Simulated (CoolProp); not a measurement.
CHF3 (R23) at 274.94 K and 6.6 MPa flows at 0.6 m/s in a round tube of 10 mm bore and 15 µm roughness, fully developed (64/Re and Nu = 3.66 if laminar; Colebrook and Gnielinski if turbulent). Each further row changes one setting.

Model: reference Helmholtz-energy equation of state, Penoncello 2003, in CoolProp.

```tsv
case	Reynolds number	Darcy friction factor	pressure drop (Pa/m)	heat-transfer coefficient (W/(m² K))	mass flow (kg/h)
as stated	62500	0.0247	482	2240	184
velocity 1.2 m/s	125000	0.0234	1820	4300	368
diameter 20 mm	125000	0.0208	203	1950	735
```

Viscosity comes from a separate model (Shan 2000). Thermal conductivity comes from a separate model (Shan 2000).
